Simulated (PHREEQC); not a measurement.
PHREEQC input (Pitzer model, pitzer.dat):

```
SOLUTION 1
  temp 25
  units mol/kgw
  pH 7 charge
  Cl 2.5
  K 2.534
  S(6) 0.017
  Si 9.9e-05
END
```

Output (species under 1e-08 mol/kgw left out):

```
Initial solution 1.

-----------------------------Solution composition------------------------------

	Elements           Molality       Moles

	Cl                2.500e+00   2.500e+00
	K                 2.534e+00   2.534e+00
	S(6)              1.700e-02   1.700e-02
	Si                9.900e-05   9.900e-05

----------------------------Description of solution----------------------------

                                       pH  =   6.639      Charge balance
                                       pe  =   4.000
    Specific Conductance (µS/cm,  25°C)  = 185100
                        Density (g/cm³)  =   1.10249
                               Volume (L)  =   1.07879
                        Activity of water  =   0.919
                 Ionic strength (mol/kgw)  =   2.551e+00
                       Mass of water (kg)  =   1.000e+00
                 Total alkalinity (eq/kg)  =  -1.325e-16
                       Temperature (°C)  =  25.00
                  Electrical balance (eq)  =   3.294e-11
 Percent error, 100*(Cat-|An|)/(Cat+|An|)  =   0.00
                               Iterations  =  11
                         Gamma iterations  =   5
                      Osmotic coefficient  =   0.92235
                         Density of water  =   0.99704
                                  Total H  = 1.110128e+02
                                  Total O  = 5.557461e+01

----------------------------Distribution of species----------------------------

                                                    MacInnes  MacInnes
                                MacInnes       Log       Log       Log    mole V
   Species          Molality    Activity  Molality  Activity     Gamma  cm³/mol

   H+              2.049e-07   2.294e-07    -6.689    -6.639     0.049      0.00
   OH-             5.609e-08   4.057e-08    -7.251    -7.392    -0.141      0.15
   H2O             5.551e+01   9.195e-01     1.744    -0.036     0.000     18.07
Cl            2.500e+00
   Cl-             2.500e+00   1.424e+00     0.398     0.154    -0.244     19.44
K             2.534e+00
   K+              2.534e+00   1.436e+00     0.404     0.157    -0.247     10.59
S(6)          1.700e-02
   SO4-2           1.700e-02   5.638e-04    -1.770    -3.249    -1.479     22.19
   HSO4-           2.948e-08   1.232e-08    -7.531    -7.909    -0.379     41.53
Si            9.900e-05
   H4SiO4          9.882e-05   1.040e-04    -4.005    -3.983     0.022     52.08
   H3SiO4-         1.783e-07   6.686e-08    -6.749    -7.175    -0.426     29.45

------------------------------Saturation indices-------------------------------

  Phase               SI** log IAP   log K(298 K,   1 atm)

  Arcanite         -1.06     -2.93   -1.88  K2SO4
  Chalcedony       -0.36     -3.91   -3.55  SiO2
  H2O(g)           -1.54     -0.04    1.50  H2O
  Misenite        -50.52    -61.32  -10.81  K8H6(SO4)7
  Quartz            0.07     -3.91   -3.98  SiO2
  SiO2(a)          -1.25     -3.91   -2.66  SiO2
  Sylvite          -0.59      0.31    0.90  KCl

**For a gas, SI = log10(fugacity). Fugacity = pressure * phi / 1 atm.
  For ideal gases, phi = 1.
```

No solid was allowed to form. In brines, pH and single-ion activities rest on the MacInnes convention. Rows of some solids may be left out of the saturation table. The pe isn't typed and stays at its default of 4, so the indices of metals, sulfur and redox gases mean little.
